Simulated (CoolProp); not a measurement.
A simple Rankine cycle with diethyl ether: condensing at 296.15 K, boiler at 3.21 MPa, turbine inlet 463.5 K, turbine efficiency 0.75, pump efficiency 0.6, no recuperator. Each further row changes one setting.

Values from CoolProp's reference Helmholtz-energy equation of state, Thol 2014.

| case | thermal efficiency (%) | net work (kJ/kg) | heat in (kJ/kg) | turbine exit temperature (K) | volume ratio over the turbine |
|---|---|---|---|---|---|
| as stated | 17.4 | 102 | 584 | 360.9 | 71.4 |
| turbine inlet 483.5 K | 17.6 | 115 | 653 | 390.3 | 59.6 |
| condensing temperature 288.15 K | 18.4 | 111 | 603 | 355.7 | 97.4 |
| boiler pressure 2.25 MPa | 16.7 | 105 | 632 | 384.3 | 38.2 |
| turbine efficiency 0.65 | 14.9 | 87.2 | 584 | 368.7 | 73.0 |
